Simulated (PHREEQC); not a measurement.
Dissolve 0.0032 mol NaHSO4, 0.00063 mol AlCl3 and 6e-05 mol H2SiF6 per kg of water at 25 °C. It is in equilibrium with CO2 at log p = -1 (atm). Otherwise closed; pH follows from the charge balance.

Model: ion-association model, phreeqc.dat, run in PHREEQC.

Q: Give the saturation index SI = log(IAP/K) of SiO2(a) (SiO2), Chalcedony (SiO2), Gibbsite (Al(OH)3), Quartz (SiO2), before anything precipitates. Which could form?

A: SiO2(a) -1.51; Chalcedony -0.67; Gibbsite -4.87; Quartz -0.24. All of them are undersaturated. (pH 2.55.)

SiF6-2 is the database's only silicon fluoride. Fluoro complexes past AlF4- and FeF3 are missing from the database.
